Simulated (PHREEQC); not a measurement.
Part of a PHREEQC output (ion-association model, wateq4f.dat) (species under 1e-09 mol/kgw left out):

```
Initial solution 1.

-----------------------------Solution composition------------------------------

	Elements           Molality       Moles

	Cl                3.829e-01   3.829e-01
	Fe(2)             1.900e-01   1.900e-01
	Li                2.900e-03   2.900e-03
	Si                5.600e-07   5.600e-07

----------------------------Description of solution----------------------------

                                       pH  =   5.416      Charge balance
                                       pe  =   4.000
                        Activity of water  =   0.991
                 Ionic strength (mol/kgw)  =   5.334e-01
                       Mass of water (kg)  =   1.000e+00
                 Total alkalinity (eq/kg)  =  -1.651e-16
                       Temperature (°C)  =  25.00
                  Electrical balance (eq)  =   1.432e-13
 Percent error, 100*(Cat-|An|)/(Cat+|An|)  =   0.00
                               Iterations  =   6
                                  Total H  = 1.110124e+02
                                  Total O  = 5.550622e+01

----------------------------Distribution of species----------------------------

                                               Log       Log       Log    mole V
   Species          Molality    Activity  Molality  Activity     Gamma  cm³/mol

   H+              5.034e-06   3.837e-06    -5.298    -5.416    -0.118      0.00
   OH-             4.119e-09   2.584e-09    -8.385    -8.588    -0.202     (0)
   H2O             5.551e+01   9.905e-01     1.744    -0.004     0.000     18.07
Cl            3.829e-01
   Cl-             3.632e-01   2.321e-01    -0.440    -0.634    -0.194     (0)
   FeCl+           1.974e-02   1.336e-02    -1.705    -1.874    -0.169     (0)
Fe(2)         1.900e-01
   Fe+2            1.703e-01   4.172e-02    -0.769    -1.380    -0.611     (0)
   FeCl+           1.974e-02   1.336e-02    -1.705    -1.874    -0.169     (0)
   FeOH+           5.030e-06   3.406e-06    -5.298    -5.468    -0.169     (0)
Li            2.900e-03
   Li+             2.900e-03   2.040e-03    -2.538    -2.690    -0.153     (0)
Si            5.600e-07
   H4SiO4          5.600e-07   6.331e-07    -6.252    -6.198     0.053     (0)

------------------------------Saturation indices-------------------------------

  Phase               SI** log IAP   log K(298 K,   1 atm)

  Chalcedony       -2.64     -6.19   -3.55  SiO2
  Cristobalite     -2.60     -6.19   -3.59  SiO2
  Greenalite       -4.85     15.96   20.81  Fe3Si2O5(OH)4
  H2(g)           -18.83    -21.98   -3.15  H2
  H2O(g)           -1.51     -0.00    1.51  H2O
  O2(g)           -45.53    -48.42   -2.89  O2
  Quartz           -2.21     -6.19   -3.98  SiO2
  Silicagel        -3.17     -6.19   -3.02  SiO2
  SiO2(a)          -3.48     -6.19   -2.71  SiO2

**For a gas, SI = log10(fugacity). Fugacity = pressure * phi / 1 atm.
  For ideal gases, phi = 1.
```

Q: What share of the Cl does its main species hold, and what mean charge does dissolved Cl carry?

A: Cl- holds 95 % of the Cl; over all its species the charge per Cl is -0.90.

Precipitation was switched off in this run. Rows of some solids may be left out of the saturation table. The pe isn't typed and stays at its default of 4, so the indices of metals, sulfur and redox gases mean little.
